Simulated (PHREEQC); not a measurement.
1.5 g of hydrous ferric oxide (600 m²/g; 0.2 weak and 0.005 strong sites per Fe, Dzombak-Morel constants, diffuse double layer) in 1 kg of water with 0.005 mol/kgw of an inert sodium salt and 3.4e-05 mol/kgw BaCl2 and 7.7e-06 mol/kgw PbCl2, at 25 °C; the pH is set by adding NaOH or the inert anion's acid. Oxygen alone is held at its pressure in air (log pO2 = -0.68). The system is closed to CO2. No solid was allowed to form.

Base run: PHREEQC, ion-association model, wateq4f.dat. Each further column changes one thing. The table gives Ba sorbed (%).

```
pH    base  no electrostatic term (-no_edl)  background salt from 0.005 to 0.0005 mol/kgw  oxide from 1.5 to 7.5 g/kgw  0.0077 mol/kgw NaF added
---  -----  -------------------------------  --------------------------------------------  ---------------------------  ------------------------
4      0.0                              0.8                                           0.0                          0.0                       0.0
4.5    0.0                              2.5                                           0.0                          0.0                       0.1
5      0.0                              7.2                                           0.0                          0.0                       0.2
5.5    0.0                             18.7                                           0.0                          0.2                       1.1
6      0.2                             38.8                                           0.1                          1.0                       4.9
6.5    1.2                             61.6                                           1.1                          6.4                      18.1
7.5   39.8                             85.8                                          41.8                         81.0                      73.6
8     81.1                             88.4                                          83.3                         97.4                      91.1
8.5   97.1                             87.5                                          97.7                         99.7                      97.9
9     99.6                             82.6                                          99.7                        100.0                      99.6
9.5  100.0                             71.0                                         100.0                        100.0                      99.9
10   100.0                             52.3                                         100.0                        100.0                     100.0
```
